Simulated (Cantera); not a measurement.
A freely propagating, adiabatic, planar premixed flame of CH4 : O2 : N2 = 1 : 1.67 : 6.27 (molar parts), equivalence ratio 1.2, unburnt at 425 K and 0.533 atm; mixture-averaged transport, grid criteria slope 0.08 and curve 0.16, no radiation.

Cantera simulation using GRI-Mech 3.0 (53 species, 325 reactions); the numbers are that mechanism's predictions, not measurements. Burning velocities carry a grid error of a few per cent, more on coarse grids.

Question: What does this change do: inlet temperature 425 to 650 K?

Answer: 
```json
[
 {"quantity": "laminar burning velocity", "before": "74.6 cm/s", "after": "164 cm/s"},
 {"quantity": "thermal thickness", "before": "0.650 mm", "after": "0.545 mm"},
 {"quantity": "peak x(H2)", "before": "0.0385", "after": "0.0415"},
 {"quantity": "peak x(H2O2)", "before": "9.48e-6", "after": "6.10e-6"},
 {"quantity": "peak x(CH2CO)", "before": "0.000167", "after": "0.000208"},
 {"quantity": "peak x(CO)", "before": "0.0664", "after": "0.0706"}
]
```
